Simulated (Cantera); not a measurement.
What does this Cantera script print?

```python
import numpy as np
import cantera as ct

gas_names = """
    N NO NO2 NO3 N2 N2O O O2 O3 Si SiN SiO SiO2 Si2 Si2N Si3
""".split()
cond_names = """
    Si(cr) Si(L) SiO2(Lqz) SiO2(hqz) SiO2(L) Si2N2O(s) Si3N4(a)
""".split()


def load(file, names, dense=False):
    # The tables refer to 1 bar. Condensed volumes are neglected.
    table = {s.name: s for s in ct.Species.list_from_file(file)}
    out = []
    for n in names:
        d = dict(table[n].input_data)
        d["thermo"] = dict(d["thermo"], **{"reference-pressure": 1e5})
        if dense:
            d["equation-of-state"] = {"model": "constant-volume", "density": "1e6 g/cm^3"}
        out.append(ct.Species.from_dict(d))
    return out


gas = ct.Solution(thermo="ideal-gas", species=load("nasa_gas.yaml", gas_names))
cond = {s.name: ct.Solution(thermo="fixed-stoichiometry", species=[s], name=s.name)
        for s in load("nasa_condensed.yaml", cond_names, dense=True)}
atoms = {
    'Si': {'Si': 1},
    'N2O': {'N': 2, 'O': 1},
    'N2': {'N': 2},
}
top_T = {'Si2N2O(s)': 2100, 'Si3N4(a)': 2400}  # K; cautious upper limits of use, not melting points


def equilibrate(T, P, feed):
    n = {}
    for name, mol in feed.items():
        for a, k in atoms[name].items():
            n[a] = n.get(a, 0.0) + k * mol
    gas.TPX = T, P, n
    mass = sum(n.values()) * gas.mean_molecular_weight
    gas.equilibrate("TP")
    valid = [c for c in cond.values() if c.min_temp <= T <= top_T.get(c.name, c.max_temp)]
    mix = ct.Mixture([(gas, mass / gas.mean_molecular_weight)] + [(c, 0.0) for c in valid])
    mix.T, mix.P = T, P
    mix.equilibrate("TP", solver="vcs", rtol=1e-11, max_steps=5000)
    return mix


results = []
feed = {'Si': 1, 'N2O': 3.2, 'N2': 14}  # mol
for P in [0.1, 0.6, 3.6, 22, 130, 770, 4600, 28000, 170000, 1000000]:
    for T in [900, 1000, 1100, 1200, 1300, 1400, 1500, 1600, 1700, 1800, 1900, 2000, 2100]:
        mix = equilibrate(T, P, feed)
        results.append((T, P, feed, dict(zip(mix.species_names, mix.species_moles))))

for T, P, feed, n in results:
    print(f"{T:7g} {P:10.4g}  " + (" + ".join(c for c in cond_names if n.get(c, 0) > 1e-12) or "gas only"))
```

It prints:

```
    900        0.1  SiO2(hqz)
   1000        0.1  SiO2(hqz)
   1100        0.1  SiO2(hqz)
   1200        0.1  SiO2(hqz)
   1300        0.1  SiO2(hqz)
   1400        0.1  SiO2(hqz)
   1500        0.1  SiO2(hqz)
   1600        0.1  SiO2(hqz)
   1700        0.1  SiO2(L)
   1800        0.1  gas only
   1900        0.1  gas only
   2000        0.1  gas only
   2100        0.1  gas only
    900        0.6  SiO2(hqz)
   1000        0.6  SiO2(hqz)
   1100        0.6  SiO2(hqz)
   1200        0.6  SiO2(hqz)
   1300        0.6  SiO2(hqz)
   1400        0.6  SiO2(hqz)
   1500        0.6  SiO2(hqz)
   1600        0.6  SiO2(hqz)
   1700        0.6  SiO2(L)
   1800        0.6  SiO2(L)
   1900        0.6  gas only
   2000        0.6  gas only
   2100        0.6  gas only
    900        3.6  SiO2(hqz)
   1000        3.6  SiO2(hqz)
   1100        3.6  SiO2(hqz)
   1200        3.6  SiO2(hqz)
   1300        3.6  SiO2(hqz)
   1400        3.6  SiO2(hqz)
   1500        3.6  SiO2(hqz)
   1600        3.6  SiO2(hqz)
   1700        3.6  SiO2(L)
   1800        3.6  SiO2(L)
   1900        3.6  SiO2(L)
   2000        3.6  gas only
   2100        3.6  gas only
    900         22  SiO2(hqz)
   1000         22  SiO2(hqz)
   1100         22  SiO2(hqz)
   1200         22  SiO2(hqz)
   1300         22  SiO2(hqz)
   1400         22  SiO2(hqz)
   1500         22  SiO2(hqz)
   1600         22  SiO2(hqz)
   1700         22  SiO2(L)
   1800         22  SiO2(L)
   1900         22  SiO2(L)
   2000         22  SiO2(L)
   2100         22  gas only
    900        130  SiO2(hqz)
   1000        130  SiO2(hqz)
   1100        130  SiO2(hqz)
   1200        130  SiO2(hqz)
   1300        130  SiO2(hqz)
   1400        130  SiO2(hqz)
   1500        130  SiO2(hqz)
   1600        130  SiO2(hqz)
   1700        130  SiO2(L)
   1800        130  SiO2(L)
   1900        130  SiO2(L)
   2000        130  SiO2(L)
   2100        130  SiO2(L)
    900        770  SiO2(hqz)
   1000        770  SiO2(hqz)
   1100        770  SiO2(hqz)
   1200        770  SiO2(hqz)
   1300        770  SiO2(hqz)
   1400        770  SiO2(hqz)
   1500        770  SiO2(hqz)
   1600        770  SiO2(hqz)
   1700        770  SiO2(L)
   1800        770  SiO2(L)
   1900        770  SiO2(L)
   2000        770  SiO2(L)
   2100        770  SiO2(L)
    900       4600  SiO2(hqz)
   1000       4600  SiO2(hqz)
   1100       4600  SiO2(hqz)
   1200       4600  SiO2(hqz)
   1300       4600  SiO2(hqz)
   1400       4600  SiO2(hqz)
   1500       4600  SiO2(hqz)
   1600       4600  SiO2(hqz)
   1700       4600  SiO2(L)
   1800       4600  SiO2(L)
   1900       4600  SiO2(L)
   2000       4600  SiO2(L)
   2100       4600  SiO2(L)
    900    2.8e+04  SiO2(hqz)
   1000    2.8e+04  SiO2(hqz)
   1100    2.8e+04  SiO2(hqz)
   1200    2.8e+04  SiO2(hqz)
   1300    2.8e+04  SiO2(hqz)
   1400    2.8e+04  SiO2(hqz)
   1500    2.8e+04  SiO2(hqz)
   1600    2.8e+04  SiO2(hqz)
   1700    2.8e+04  SiO2(L)
   1800    2.8e+04  SiO2(L)
   1900    2.8e+04  SiO2(L)
   2000    2.8e+04  SiO2(L)
   2100    2.8e+04  SiO2(L)
    900    1.7e+05  SiO2(hqz)
   1000    1.7e+05  SiO2(hqz)
   1100    1.7e+05  SiO2(hqz)
   1200    1.7e+05  SiO2(hqz)
   1300    1.7e+05  SiO2(hqz)
   1400    1.7e+05  SiO2(hqz)
   1500    1.7e+05  SiO2(hqz)
   1600    1.7e+05  SiO2(hqz)
   1700    1.7e+05  SiO2(L)
   1800    1.7e+05  SiO2(L)
   1900    1.7e+05  SiO2(L)
   2000    1.7e+05  SiO2(L)
   2100    1.7e+05  SiO2(L)
    900      1e+06  SiO2(hqz)
   1000      1e+06  SiO2(hqz)
   1100      1e+06  SiO2(hqz)
   1200      1e+06  SiO2(hqz)
   1300      1e+06  SiO2(hqz)
   1400      1e+06  SiO2(hqz)
   1500      1e+06  SiO2(hqz)
   1600      1e+06  SiO2(hqz)
   1700      1e+06  SiO2(L)
   1800      1e+06  SiO2(L)
   1900      1e+06  SiO2(L)
   2000      1e+06  SiO2(L)
   2100      1e+06  SiO2(L)
```

Equilibrium computed with Cantera from the NASA thermochemical tables; the gas is ideal and each condensed phase is pure. The tables hold silica as quartz up to 1696 K and as liquid above; real silica turns to tridymite and cristobalite and melts near 1996 K.
